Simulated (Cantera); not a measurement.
Cantera run, input and output.

```python
import numpy as np
import cantera as ct

gas = ct.Solution("gri30.yaml")
gas.TPX = 1548, 101325, {'CH3OH': 1, 'O2': 0.75, 'N2': 4.3}
reactor = ct.IdealGasReactor(gas, energy="on", clone=False)
net = ct.ReactorNet([reactor])
net.rtol, net.atol = 1e-08, 1e-16
show = ['CH3OH', 'O2', 'H2O2', 'CH2O', 'HCO', 'H2O']
times = np.geomspace(3e-06, 2, 11)

steps = ct.SolutionArray(gas, extra=["t"])
rows = []
print(f"{'t/s':>10s}{'T/K':>9s}{'P/Pa':>11s}" + "".join(f"{s:>11s}" for s in show))
for t in times:
    while net.time < t:
        t_next = net.step()
        steps.append(gas.state, t=t_next)
    rows.append([np.interp(t, steps.t, y) for y in (steps.T, steps.P, *steps(*show).X.T)])
    print(f"{t:10.3e}{rows[-1][0]:9.1f}{rows[-1][1]:11.4g}" + "".join(f"{x:11.3e}" for x in rows[-1][2:]))
rate = np.gradient(steps.T, steps.t)
print("integrator steps:", len(steps.t))
if steps.T.max() > steps.T[0] + 200:
    print(f"time of steepest temperature rise: {steps.t[rate.argmax()]:.4e} s")
gas.TPX = 1548, 101325, {'CH3OH': 1, 'O2': 0.75, 'N2': 4.3}
gas.equilibrate("UV")
print(f"equilibrium (UV): T = {gas.T:.1f} K  " + "  ".join(f"{s} {gas[s].X[0]:.3e}" for s in show))
```

Output:

```
       t/s      T/K       P/Pa      CH3OH         O2       H2O2       CH2O        HCO        H2O
 3.000e-06   1548.0  1.013e+05  1.652e-01  1.239e-01  8.566e-08  6.181e-05  2.120e-09  3.970e-05
 1.147e-05   1548.0  1.013e+05  1.648e-01  1.237e-01  4.702e-06  3.115e-04  1.929e-08  1.689e-04
 4.384e-05   1550.9  1.017e+05  1.618e-01  1.222e-01  1.160e-04  2.726e-03  5.232e-07  1.526e-03
 1.676e-04   2540.7  2.047e+05  2.893e-14  1.154e-03  8.959e-08  6.080e-09  5.186e-07  1.593e-01
 6.407e-04   2693.3  2.147e+05  5.059e-14  3.019e-04  4.447e-08  8.728e-09  2.932e-07  1.684e-01
 2.449e-03   2690.0  2.145e+05  5.128e-14  2.903e-04  4.323e-08  8.762e-09  2.912e-07  1.681e-01
 9.364e-03   2688.8  2.144e+05  5.151e-14  2.866e-04  4.283e-08  8.771e-09  2.907e-07  1.680e-01
 3.580e-02   2688.8  2.144e+05  5.151e-14  2.866e-04  4.283e-08  8.771e-09  2.907e-07  1.680e-01
 1.369e-01   2688.8  2.144e+05  5.151e-14  2.866e-04  4.283e-08  8.771e-09  2.907e-07  1.680e-01
 5.232e-01   2688.8  2.144e+05  5.151e-14  2.866e-04  4.283e-08  8.771e-09  2.907e-07  1.680e-01
 2.000e+00   2688.8  2.144e+05  5.151e-14  2.866e-04  4.283e-08  8.771e-09  2.907e-07  1.680e-01
integrator steps: 1659
time of steepest temperature rise: 1.1851e-04 s
equilibrium (UV): T = 2688.8 K  CH3OH 5.301e-14  O2 2.866e-04  H2O2 4.283e-08  CH2O 8.771e-09  HCO 2.907e-07  H2O 1.680e-01
```

Computed with Cantera and GRI-Mech 3.0 (53 species, 325 reactions). GRI-Mech 3.0 was tuned for natural gas; its chemistry of methanol as a main component is partial and can be far from experiment.
